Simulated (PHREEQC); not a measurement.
0.15 g of hydrous ferric oxide (600 m²/g; 0.2 weak and 0.005 strong sites per Fe, Dzombak-Morel constants, diffuse double layer) in 1 kg of water with 0.05 mol/kgw of an inert sodium salt and 4.9e-07 mol CdCl2 and 3.8e-06 mol NiCl2, at 25 °C; the pH is set by adding NaOH or the inert anion's acid. O2 is buffered at 0.21 atm. CO2 from the air is kept out. Precipitation was switched off in this run.

Base run: PHREEQC, ion-association model, wateq4f.dat. Each further column changes one thing. The table gives Cd sorbed (%).

```
pH    base  no electrostatic term (-no_edl)  background salt from 0.05 to 0.005 mol/kgw  oxide from 0.15 to 0.75 g/kgw
---  -----  -------------------------------  ------------------------------------------  -----------------------------
4      0.0                              0.0                                         0.0                            0.0
4.5    0.0                              0.1                                         0.0                            0.2
5      0.3                              0.6                                         0.3                            1.4
5.5    2.1                              5.4                                         2.0                            9.8
6     13.4                             32.6                                        13.6                           44.1
6.5   49.3                             76.9                                        52.1                           85.2
7     85.6                             95.6                                        88.1                           97.8
7.5   97.8                             99.2                                        98.4                           99.7
8     99.7                             99.8                                        99.8                          100.0
8.5  100.0                             99.9                                       100.0                          100.0
9    100.0                            100.0                                       100.0                          100.0
9.5  100.0                            100.0                                       100.0                          100.0
10   100.0                            100.0                                       100.0                          100.0
```
